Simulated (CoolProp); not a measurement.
Vapour-liquid equilibrium of R134a (1) + CF3OCH3 (HFE-143m) (2) at 253.3 K; x and y are mole fractions of (1).

Values from CoolProp's multi-fluid Helmholtz-energy mixture model, Tillner-Roth 1994 and Akasaka 2012; pair parameters Bell 2016.

Give the bubble pressure and the first vapour's composition at x = 0.2, 0.5, 0.65. Is there an azeotrope?

x = 0.2: 0.1236 MPa, y = 0.226; x = 0.5: 0.1287 MPa, y = 0.526; x = 0.65: 0.1306 MPa, y = 0.669. No azeotrope shows between x = 0.05 and 0.95.

The pair parameters rest on a limited set of measurements; away from them the model extrapolates.
